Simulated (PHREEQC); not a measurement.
Dissolve 0.017 mol H3AsO4, 0.00022 mol NaHCO3 and 0.29 mol CuSO4 per kg of water at 20 °C. Closed to the air; pH follows from the charge balance.

All values are PHREEQC results (ion-association model, wateq4f.dat), not measurements.

```tsv
quantity	before	after
pH	2.57	2.93
ionic strength (mol/kgw)	0.546	0.131
CuSO4 (mol/kgw)	0.152	0.0252
Cu+2 (mol/kgw)	0.138	0.0328
SO4-2 (mol/kgw)	0.129	0.0314
H2AsO4- (mol/kgw)	0.0128	0.00292
SI of Chalcanthite (CuSO4:5H2O)	-0.42	-1.23
```

What was changed between the two runs?
A) temperature from 20 to 35 °C
B) diluted 5-fold with water
C) diluted 2-fold with water
D) H3AsO4 from 0.017 to 0.034 mol/kgw
E) diluted 100-fold with water

B, diluted 5-fold with water

No solid was allowed to form. The database has no arsenate complexes of Cu.
